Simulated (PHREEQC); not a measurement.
A made-up water analysis in mmol/kgw, 35 °C, pH 3.52, pe 10.5:

```json
[
 {"constituent": "Na", "mmol/kgw": "2.67"},
 {"constituent": "K", "mmol/kgw": "0.263"},
 {"constituent": "Ca", "mmol/kgw": "1.8"},
 {"constituent": "Mg", "mmol/kgw": "1.48"},
 {"constituent": "Cl", "mmol/kgw": "1.95"},
 {"constituent": "S(6)", "mmol/kgw": "4.1"},
 {"constituent": "Sr", "mmol/kgw": "0.00118"}
]
```

Cl is adjusted to close the charge balance.
Valence states are taken as typed.

The numbers come from PHREEQC with the ion-association model, phreeqc.dat.

### Question
Give the saturation index SI = log(IAP/K) of Gypsum (CaSO4:2H2O), Celestite (SrSO4), before anything precipitates. Which could form?

### Answer
Gypsum -1.15; Celestite -2.22. All of them are undersaturated. (pH 3.52.)
